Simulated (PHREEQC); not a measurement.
PHREEQC input (ion-association model, phreeqc.dat):

```
SOLUTION 1
  temp 25
  units mol/kgw
  pH 7 charge
  Na 1.5
END
```

Output (species under 1e-12 mol/kgw left out):

```
Initial solution 1.

-----------------------------Solution composition------------------------------

	Elements           Molality       Moles

	Na                1.500e+00   1.500e+00

----------------------------Description of solution----------------------------

                                       pH  =  13.934      Charge balance
                                       pe  =   4.000
    Specific Conductance (µS/cm,  25°C)  = 213927
                        Density (g/cm³)  =   1.05910
                               Volume (L)  =   1.00085
                        Activity of water  =   0.949
                 Ionic strength (mol/kgw)  =   1.500e+00
                       Mass of water (kg)  =   1.000e+00
                 Total alkalinity (eq/kg)  =   1.500e+00
                       Temperature (°C)  =  25.00
                  Electrical balance (eq)  =  -3.843e-11
 Percent error, 100*(Cat-|An|)/(Cat+|An|)  =  -0.00
                               Iterations  =   9
                                  Total H  = 1.125124e+02
                                  Total O  = 5.700622e+01

----------------------------Distribution of species----------------------------

                                               Log       Log       Log    mole V
   Species          Molality    Activity  Molality  Activity     Gamma  cm³/mol

   OH-             1.500e+00   8.255e-01     0.176    -0.083    -0.259     -1.35
   H2O             5.551e+01   9.490e-01     1.744    -0.023     0.000     18.07
Na            1.500e+00
   Na+             1.500e+00   1.155e+00     0.176     0.063    -0.113     -0.06
   NaOH            6.750e-11   9.535e-11   -10.171   -10.021     0.150     (0)

------------------------------Saturation indices-------------------------------

  Phase               SI** log IAP   log K(298 K,   1 atm)

  H2(g)           -35.92    -39.02   -3.10  H2
  H2O(g)           -1.53     -0.02    1.50  H2O
  O2(g)           -11.50    -14.39   -2.89  O2

**For a gas, SI = log10(fugacity). Fugacity = pressure * phi / 1 atm.
  For ideal gases, phi = 1.
```

Precipitation was switched off in this run. The ionic strength is past about 0.7 mol/kgw, beyond the range of this activity model, so the values are rough. Rows of some solids may be left out of the saturation table. The pe isn't typed and stays at its default of 4, so the indices of metals, sulfur and redox gases mean little.
